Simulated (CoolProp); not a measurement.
A simple Rankine cycle with R1234ze(E): condensing at 328.15 K, boiler at 2.75 MPa, turbine inlet 373.4 K, turbine efficiency 0.6, pump efficiency 0.8, no recuperator. Each further row changes one setting.

The numbers come from the reference Helmholtz-energy equation of state, Thol 2016 in CoolProp.

```json
[
 {"case": "as stated", "thermal efficiency (%)": "4.8", "net work (kJ/kg)": "7.58", "heat in (kJ/kg)": "159", "turbine exit temperature (K)": "337.7", "volume ratio over the turbine": "2.97"},
 {"case": "turbine inlet 393.4 K", "thermal efficiency (%)": "___", "net work (kJ/kg)": "___", "heat in (kJ/kg)": "190", "turbine exit temperature (K)": "363.8", "volume ratio over the turbine": "2.72"},
 {"case": "condensing temperature 320.15 K", "thermal efficiency (%)": "5.7", "net work (kJ/kg)": "9.73", "heat in (kJ/kg)": "___", "turbine exit temperature (K)": "___", "volume ratio over the turbine": "3.71"},
 {"case": "boiler pressure 1.92 MPa", "thermal efficiency (%)": "___", "net work (kJ/kg)": "5.78", "heat in (kJ/kg)": "178", "turbine exit temperature (K)": "356.8", "volume ratio over the turbine": "1.80"},
 {"case": "turbine efficiency 0.5", "thermal efficiency (%)": "3.8", "net work (kJ/kg)": "___", "heat in (kJ/kg)": "159", "turbine exit temperature (K)": "___", "volume ratio over the turbine": "2.99"}
]
```

Problem. Some entries are withheld; supply them.

Solution. 
- turbine inlet 393.4 K, thermal efficiency (%): 5.0
- turbine inlet 393.4 K, net work (kJ/kg): 9.43
- condensing temperature 320.15 K, heat in (kJ/kg): 171
- condensing temperature 320.15 K, turbine exit temperature (K): 331.9
- boiler pressure 1.92 MPa, thermal efficiency (%): 3.2
- turbine efficiency 0.5, net work (kJ/kg): 6.00
- turbine efficiency 0.5, turbine exit temperature (K): 339.1
